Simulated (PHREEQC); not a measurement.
Solution (25 °C): 72 mmol/kgw H3AsO4, 0.031 mmol/kgw H2SO4 and 82 mmol/kgw FeCl3. Closed to the air; pH follows from the charge balance.

Equilibrium calculation in PHREEQC: ion-association model, wateq4f.dat.

```json
[
 {"quantity": "pH", "before": "1.67", "after": "2.21"},
 {"quantity": "ionic strength (mol/kgw)", "before": "0.343", "after": "0.414"},
 {"quantity": "H3AsO4 (mol/kgw)", "before": "0.0534", "after": "0.0324"},
 {"quantity": "FeCl+2 (mol/kgw)", "before": "0.0406", "after": "0.0268"},
 {"quantity": "Fe+3 (mol/kgw)", "before": "0.0251", "after": "0.0155"},
 {"quantity": "SI of Scorodite (FeAsO4:2H2O)", "before": "+0.33", "after": "+1.48"},
 {"quantity": "SI of Fe(OH)3(a) (Fe(OH)3)", "before": "-2.47", "after": "-1.10"}
]
```

Task: Which change was made?
A) 0.069 mol/kgw TMAH added
B) diluted 100-fold with water
C) H2SO4 replaced by NaHSO4 at the same molality
D) diluted 2-fold with water
E) H2SO4 replaced by K2SO4 at the same molality

Result: A, 0.069 mol/kgw TMAH added

Precipitation was switched off in this run. Some of these states are supersaturated (in Scorodite, Hematite (slow to form), for instance). The database's scorodite may be far more soluble than the real mineral, and it has no iron arsenate complexes; the constant wasn't checked at its source. (CH3)4N+ isn't in the database: it is added as a free cation with an ion size of 4 Å.
